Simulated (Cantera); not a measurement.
Input: 1 mol CH3Cl, a varied amount of Si, 18 mol H2, at 45.0 Torr.

Equilibrium computed with Cantera from the NASA thermochemical tables; the gas is ideal and each condensed phase is pure. Candidate condensed phases: C, C6H6, C7H8, C8H18, Si, SiC; 109 gas species. The tables' values for SiCl3 are old estimates. The numbers say what is thermodynamically allowed, not how fast it happens.

Q: What condenses at these points (T in K, n(Si) in mol): (2175, 0.14); (2325, 0.06); (2175, 0.06); (2300, 0.06); (2400, 0.52)?

A: 
```json
[
 {"T (K)": "2175", "n(Si) in mol": "0.14", "condensed phases": "C + SiC", "Si condensed (%)": "82.5"},
 {"T (K)": "2325", "n(Si) in mol": "0.06", "condensed phases": "C", "Si condensed (%)": "0.0"},
 {"T (K)": "2175", "n(Si) in mol": "0.06", "condensed phases": "C + SiC", "Si condensed (%)": "59.2"},
 {"T (K)": "2300", "n(Si) in mol": "0.06", "condensed phases": "C", "Si condensed (%)": "0.0"},
 {"T (K)": "2400", "n(Si) in mol": "0.52", "condensed phases": "C + SiC", "Si condensed (%)": "54.3"}
]
```
